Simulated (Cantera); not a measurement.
A Cantera script and what it prints.

```python
import numpy as np
import cantera as ct

gas_names = """
    Br Br2 H HBr H2 Na NaBr NaH Na2
""".split()
cond_names = """
    Br2(cr) Br2(L) Na(cr) Na(L) NaBr(s) NaBr(L)
""".split()


# ... load() reads the species with a 1 bar reference pressure and builds the phases ...
atoms = {
    'NaBr': {'Na': 1, 'Br': 1},
    'H2': {'H': 2},
}
top_T = {}  # K; cautious upper limits of use, not melting points


# ... equilibrate(T, P, feed) seeds the gas with the atoms and calls Mixture.equilibrate('TP', solver="vcs", rtol=1e-11, max_steps=5000) ...
results = []
feed = {'NaBr': 1, 'H2': 1.1}  # mol
T = 2125  # K
P = 5600  # Pa
mix = equilibrate(T, P, feed)
results.append((T, P, feed, dict(zip(mix.species_names, mix.species_moles))))
print(gas.report(threshold=1e-05))
for i in range(1, mix.n_phases):
    print(f"{mix.phase(i).name:16s} {mix.phase_moles(i):12.5e} mol")
```

Result:

```
       temperature   2125 K
          pressure   5600 Pa
           density   0.015321 kg/m^3
  mean mol. weight   48.338 kg/kmol
   phase of matter   gas

                          1 kg             1 kmol
                     ---------------   ---------------
          enthalpy          1.85e+05        8.9425e+06  J
   internal energy       -1.8051e+05       -8.7257e+06  J
           entropy            5743.7        2.7764e+05  J/K
    Gibbs function        -1.202e+07       -5.8104e+08  J
 heat capacity c_p            736.17             35585  J/K
 heat capacity c_v            564.17             27271  J/K

                      mass frac. Y      mole frac. X     chem. pot. / RT
                     ---------------   ---------------   ---------------
                Br           0.02172           0.01314           -24.735
                 H        0.00022278          0.010683           -11.641
               HBr          0.052913          0.031611           -36.376
                H2          0.020214           0.48469           -23.282
                Na          0.021257          0.044695           -21.166
              NaBr           0.88364           0.41512           -45.901
               NaH        2.8613e-05        5.7634e-05           -32.807
     [   +2 minor]        3.5207e-06        1.3485e-06

Br2(L)            0.00000e+00 mol
Na(L)             0.00000e+00 mol
NaBr(L)           0.00000e+00 mol
```

These are equilibrium values from Cantera (NASA tables, ideal gas, pure condensed phases), not measurements of a reactor. Gases not in the tables: NaBr and NaI dimers.
